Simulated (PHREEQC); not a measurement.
0.2 mol of Chalcedony (SiO2) is brought to equilibrium with 1 kg of water, at several temperatures. Oxygen alone is held at its pressure in air (log pO2 = -0.68). CO2 from the air is kept out. Only these solids could form: Chalcedony.

All values are PHREEQC results (ion-association model, wateq4f.dat), not measurements.

### Question
Predict pH, dissolved Si (mol/kgw), H4SiO4 (mol/kgw) at T (°C) = 10, 40, 100.

### Answer
```json
[
 {"T (°C)": "10", "pH": "6.87", "dissolved Si (mol/kgw)": "0.000184", "H4SiO4 (mol/kgw)": "0.000184"},
 {"T (°C)": "40", "pH": "6.45", "dissolved Si (mol/kgw)": "0.000412", "H4SiO4 (mol/kgw)": "0.000412"},
 {"T (°C)": "100", "pH": "5.89", "dissolved Si (mol/kgw)": "0.00140", "H4SiO4 (mol/kgw)": "0.00139"}
]
```

Complexes and solids missing from the database can't appear. At this temperature some constants are extrapolated from 25 °C, and those without enthalpy data are left unchanged.
